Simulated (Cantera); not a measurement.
Standard-state values (1 bar) from the NASA 1993 polynomials, evaluated with Cantera. Values are per mole of reaction as written; species without (g) are pure solids or liquids, kept so even where they would boil at 1 bar. VO: taken at fixed stoichiometry.

Problem. Between 1023 and 2023 K, where is each reaction favourable under standard conditions?
- 2 OH(g) + VO = VO2(g) + H2O(g)

Solution. 
- 2 OH(g) + VO = VO2(g) + H2O(g): ΔG° is -156 kJ at 1023 K and -162 kJ at 2023 K; it stays negative (K > 1). ΔH° is -170 kJ and ΔS° -4 J/K at 2023 K.
